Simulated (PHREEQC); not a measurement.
Predominance of Fe at 25 °C: total Fe 4e-06 mol/kgw, P 0.085, in an inert sodium salt; pH is set by adding NaOH or an inert acid, and the ionic strength runs from 0.27 to 0.79 mol/kgw over the map. No CO2 enters from the air. The second axis is pe, inside the stability field of water, with full redox equilibrium. Only these solids could form: Goethite, Vivianite, Strengite, Magnetite.  Each point names the form that holds most of the Fe.

Model: ion-association model, wateq4f.dat, run in PHREEQC.

Problem. Which form predominates at each of these points? (1) pH 13, pe -3 (Eh -0.18 V); (2) pH 9, pe 9 (Eh 0.53 V); (3) pH 1, pe 17 (Eh 1.01 V); (4) pH 13, pe -11 (Eh -0.65 V); (5) pH 1, pe 14 (Eh 0.83 V).

Solution. (1) Goethite (solid); (2) Goethite (solid); (3) FeH2PO4+2; (4) Magnetite (solid); (5) FeH2PO4+2.

Phases and species missing from the database can't appear, and slow reactions may keep a real system off this map. H3PO4, which wateq4f.dat lacks, is added to it with the constant of phreeqc.dat. Solid Fe(OH)2 and iron metal are not in the database.
